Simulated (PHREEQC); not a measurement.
0.61 g of hydrous ferric oxide (600 m²/g; 0.2 weak and 0.005 strong sites per Fe, Dzombak-Morel constants, diffuse double layer) in 1 kg of water with 0.01 mol/kgw of an inert sodium salt and 0.02 mmol/kgw H3BO3, 2.5 mmol/kgw CdCl2 and 0.4 mmol/kgw NiCl2, at 25 °C; the pH is set by adding NaOH or the inert anion's acid. Oxygen alone is held at its pressure in air (log pO2 = -0.68). CO2 from the air is kept out. Nothing may precipitate in this run.

Computed with PHREEQC (ion-association model, wateq4f.dat).

```
pH   B sorbed (%)  Cd sorbed (%)  Ni sorbed (%)  surface charge σ (C/m²)  surface potential ψ (mV)
---  ------------  -------------  -------------  -----------------------  ------------------------
3             0.0            0.0            0.0                    0.340                       192
3.5           0.1            0.0            0.0                    0.300                       187
4             0.2            0.0            0.0                    0.245                       177
4.5           0.3            0.1            0.1                    0.187                       163
5             0.3            0.5            0.6                    0.136                       147
5.5           0.4            1.1            1.4                    0.095                       129
6.5           0.4            5.1           13.0                    0.048                        95
7             0.3           11.4           28.4                    0.043                        90
7.5           0.1           17.4           40.0                    0.042                        90
8             0.1           21.0           46.0                    0.042                        89
8.5           0.0           22.5           48.3                    0.042                        89
9             0.0           23.1           48.5                    0.040                        88
```

Along this series the solution becomes supersaturated in solids that the run did not let form, among them Cd(OH)2, Ni(OH)2. The oxide is taken as insoluble; below pH 4 it would dissolve.
